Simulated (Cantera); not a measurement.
Feed: 1 mol TiN, 0.25 mol H2O, 2.7 mol N2, equilibrated at 902 °C and 1000 Pa.

These are equilibrium values from Cantera (NASA tables, ideal gas, pure condensed phases), not measurements of a reactor. Candidate condensed phases: H2O, Ti, TiN, TiO, TiO2, Ti2O3, Ti3O5, Ti4O7; 27 gas species. Mutual solubility and eutectic melting of coexisting phases are not modelled. TiN: taken at fixed stoichiometry. Condensed phases not in the tables: Magnéli phases beyond Ti4O7. Rates play no part.

Base state: N2 0.917, H2 0.0827, H2O 1.72e-5 (mole fractions); condensed: TiN(s) + Ti4O7(s).

### Question
What changes in the equilibrium state with this change: temperature from 902 °C to 1102 °C?

### Answer
```tsv
species	before	after
N2	0.917	0.917
H2	0.0827	0.0826
H2O	1.72e-5	2.96e-5
TiN(s), mol	0.857	0.850
Ti4O7(s), mol	0.0357	0
Ti3O5(s), mol	0	0.0500
```

### Question
What changes in the equilibrium state with this change: H2O from 0.25 to 1.8 mol?

### Answer
| species | before | after |
|---|---|---|
| N2 | 0.917 | 0.640 |
| H2 | 0.0827 | 0.360 |
| H2O | 1.72e-5 | 0.000287 |
| TiN(s), mol | 0.857 | 0 |
| Ti4O7(s), mol | 0.0357 | 0.201 |
| TiO2(rutile), mol | 0 | 0.194 |
